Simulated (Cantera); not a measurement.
Feed: 1 mol CH3OH, 2.7 mol H2, at 100000 Pa.

These are equilibrium values from Cantera (NASA tables, ideal gas, pure condensed phases), not measurements of a reactor. Candidate condensed phases: C, C6H6, C7H8, C8H18, H2O; 131 gas species. Ions and electrons are included (thermal ionisation). Kinetics and transport are ignored. All values below are at 3727 °C.

Base state: H 0.695, H2 0.190, CO 0.114, C 0.000157, O 9.97e-5, OH 4.86e-5, H2O 2.27e-5 (mole fractions); condensed: gas only.

**Question.** What changes in the equilibrium state with this change: CH3OH replaced by acetone?

**Answer.** 
| species | before | after |
|---|---|---|
| H | 0.695 | 0.655 |
| H2 | 0.190 | 0.169 |
| CO | 0.114 | 0.0903 |
| C3 | 1.35e-8 | 0.0270 |
| C2 | 6.57e-7 | 0.0104 |
| C2H | 1.16e-6 | 0.0174 |
| C | 0.000157 | 0.0198 |
| C5 | <1e-9 | 0.000479 |
| C4 | <1e-9 | 0.000256 |
| C4H2 | <1e-9 | 0.000206 |
The feed counts by its element totals alone.
